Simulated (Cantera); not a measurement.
A Cantera script and what it prints.

```python
import numpy as np
import cantera as ct

gas_names = """
    C CN CO CO2 C2 CCN CNC C2N2 C2O C3 C3O2 C4 C4N2 C5 N NCO NO NO2 NO3 N2 N2O O O2 O3 Si SiC SiC2 SiN
    SiO SiO2 Si2 Si2C Si2N Si3
""".split()
cond_names = """
    C(gr) Si(cr) Si(L) SiC(b) SiO2(Lqz) SiO2(hqz) SiO2(L) Si2N2O(s) Si3N4(a)
""".split()


# ... load() reads the species with a 1 bar reference pressure and builds the phases ...
atoms = {
    'Si3N4': {'Si': 3, 'N': 4},
    'CO2': {'C': 1, 'O': 2},
    'N2': {'N': 2},
    'O2': {'O': 2},
}
top_T = {'C(gr)': 4500, 'SiC(b)': 3050, 'Si2N2O(s)': 2100, 'Si3N4(a)': 2400}  # K; cautious upper limits of use, not melting points


# ... equilibrate(T, P, feed) seeds the gas with the atoms and calls Mixture.equilibrate('TP', solver="vcs", rtol=1e-11, max_steps=5000) ...
results = []
P = 430  # Pa
for T in [1250, 1300, 1350, 1400, 1450, 1500, 1550, 1600, 1650, 1700, 1750]:
    for m in [46, 98, 150, 200, 250, 310, 360, 410, 460, 510, 560, 620]:
        feed = {'Si3N4': 1, 'CO2': 1.6, 'N2': m, 'O2': 0.014}  # mol
        mix = equilibrate(T, P, feed)
        results.append((T, P, feed, dict(zip(mix.species_names, mix.species_moles))))

for T, P, feed, n in results:
    print(f"{T:7g} {feed['N2']:10.4g}  " + (" + ".join(c for c in cond_names if n.get(c, 0) > 1e-12) or "gas only"))
```

Output:

```
   1250         46  SiO2(hqz) + Si2N2O(s)
   1250         98  SiO2(hqz) + Si2N2O(s)
   1250        150  SiO2(hqz) + Si2N2O(s)
   1250        200  SiO2(hqz) + Si2N2O(s)
   1250        250  SiO2(hqz) + Si2N2O(s)
   1250        310  SiO2(hqz) + Si2N2O(s)
   1250        360  SiO2(hqz) + Si2N2O(s)
   1250        410  SiO2(hqz) + Si2N2O(s)
   1250        460  SiO2(hqz) + Si2N2O(s)
   1250        510  SiO2(hqz) + Si2N2O(s)
   1250        560  SiO2(hqz) + Si2N2O(s)
   1250        620  SiO2(hqz) + Si2N2O(s)
   1300         46  SiO2(hqz) + Si2N2O(s)
   1300         98  SiO2(hqz) + Si2N2O(s)
   1300        150  SiO2(hqz) + Si2N2O(s)
   1300        200  SiO2(hqz) + Si2N2O(s)
   1300        250  SiO2(hqz) + Si2N2O(s)
   1300        310  SiO2(hqz) + Si2N2O(s)
   1300        360  SiO2(hqz) + Si2N2O(s)
   1300        410  SiO2(hqz) + Si2N2O(s)
   1300        460  SiO2(hqz) + Si2N2O(s)
   1300        510  SiO2(hqz) + Si2N2O(s)
   1300        560  SiO2(hqz) + Si2N2O(s)
   1300        620  SiO2(hqz) + Si2N2O(s)
   1350         46  SiO2(hqz) + Si2N2O(s)
   1350         98  SiO2(hqz) + Si2N2O(s)
   1350        150  SiO2(hqz) + Si2N2O(s)
   1350        200  SiO2(hqz) + Si2N2O(s)
   1350        250  SiO2(hqz) + Si2N2O(s)
   1350        310  SiO2(hqz) + Si2N2O(s)
   1350        360  SiO2(hqz) + Si2N2O(s)
   1350        410  SiO2(hqz) + Si2N2O(s)
   1350        460  SiO2(hqz) + Si2N2O(s)
   1350        510  SiO2(hqz) + Si2N2O(s)
   1350        560  SiO2(hqz) + Si2N2O(s)
   1350        620  SiO2(hqz) + Si2N2O(s)
   1400         46  SiO2(hqz) + Si2N2O(s)
   1400         98  SiO2(hqz) + Si2N2O(s)
   1400        150  SiO2(hqz) + Si2N2O(s)
   1400        200  SiO2(hqz) + Si2N2O(s)
   1400        250  SiO2(hqz) + Si2N2O(s)
   1400        310  SiO2(hqz) + Si2N2O(s)
   1400        360  SiO2(hqz) + Si2N2O(s)
   1400        410  SiO2(hqz) + Si2N2O(s)
   1400        460  SiO2(hqz) + Si2N2O(s)
   1400        510  SiO2(hqz) + Si2N2O(s)
   1400        560  SiO2(hqz) + Si2N2O(s)
   1400        620  SiO2(hqz) + Si2N2O(s)
   1450         46  SiO2(hqz) + Si2N2O(s)
   1450         98  SiO2(hqz) + Si2N2O(s)
   1450        150  SiO2(hqz) + Si2N2O(s)
   1450        200  SiO2(hqz) + Si2N2O(s)
   1450        250  SiO2(hqz) + Si2N2O(s)
   1450        310  SiO2(hqz) + Si2N2O(s)
   1450        360  Si2N2O(s)
   1450        410  Si2N2O(s)
   1450        460  Si2N2O(s)
   1450        510  Si2N2O(s)
   1450        560  Si2N2O(s)
   1450        620  Si2N2O(s)
   1500         46  SiO2(hqz) + Si2N2O(s)
   1500         98  Si2N2O(s)
   1500        150  Si2N2O(s)
   1500        200  Si2N2O(s)
   1500        250  Si2N2O(s)
   1500        310  Si2N2O(s)
   1500        360  Si2N2O(s)
   1500        410  Si2N2O(s)
   1500        460  Si2N2O(s)
   1500        510  Si2N2O(s)
   1500        560  Si2N2O(s)
   1500        620  Si2N2O(s)
   1550         46  Si2N2O(s)
   1550         98  Si2N2O(s)
   1550        150  Si2N2O(s)
   1550        200  Si2N2O(s)
   1550        250  Si2N2O(s)
   1550        310  Si2N2O(s)
   1550        360  Si2N2O(s)
   1550        410  Si2N2O(s)
   1550        460  Si2N2O(s)
   1550        510  Si2N2O(s)
   1550        560  Si2N2O(s)
   1550        620  Si2N2O(s)
   1600         46  Si2N2O(s)
   1600         98  Si2N2O(s)
   1600        150  SiC(b) + Si2N2O(s)
   1600        200  SiC(b) + Si2N2O(s)
   1600        250  SiC(b) + Si2N2O(s)
   1600        310  SiC(b) + Si2N2O(s)
   1600        360  SiC(b) + Si2N2O(s)
   1600        410  SiC(b) + Si2N2O(s)
   1600        460  SiC(b) + Si2N2O(s)
   1600        510  SiC(b) + Si2N2O(s)
   1600        560  SiC(b) + Si2N2O(s)
   1600        620  SiC(b) + Si2N2O(s)
   1650         46  SiC(b) + Si2N2O(s)
   1650         98  SiC(b) + Si2N2O(s)
   1650        150  SiC(b) + Si2N2O(s)
   1650        200  SiC(b) + Si2N2O(s)
   1650        250  SiC(b) + Si2N2O(s)
   1650        310  SiC(b) + Si2N2O(s)
   1650        360  SiC(b) + Si2N2O(s)
   1650        410  SiC(b) + Si2N2O(s)
   1650        460  SiC(b) + Si2N2O(s)
   1650        510  SiC(b) + Si2N2O(s)
   1650        560  SiC(b) + Si2N2O(s)
   1650        620  SiC(b) + Si2N2O(s)
   1700         46  SiC(b) + Si2N2O(s)
   1700         98  SiC(b) + Si2N2O(s)
   1700        150  SiC(b) + Si2N2O(s)
   1700        200  SiC(b)
   1700        250  SiC(b)
   1700        310  SiC(b)
   1700        360  SiC(b)
   1700        410  SiC(b)
   1700        460  SiC(b)
   1700        510  SiC(b)
   1700        560  SiC(b)
   1700        620  SiC(b)
   1750         46  SiC(b)
   1750         98  SiC(b)
   1750        150  SiC(b)
   1750        200  SiC(b)
   1750        250  SiC(b)
   1750        310  SiC(b)
   1750        360  SiC(b)
   1750        410  SiC(b)
   1750        460  SiC(b)
   1750        510  SiC(b)
   1750        560  SiC(b)
   1750        620  SiC(b)
```

Cantera equilibrium calculation (NASA polynomials, part measured and part estimated; ideal gas, pure solids and liquids). Mutual solubility and eutectic melting of coexisting phases are not modelled. The tables hold silica as quartz up to 1696 K and as liquid above; real silica turns to tridymite and cristobalite and melts near 1996 K.
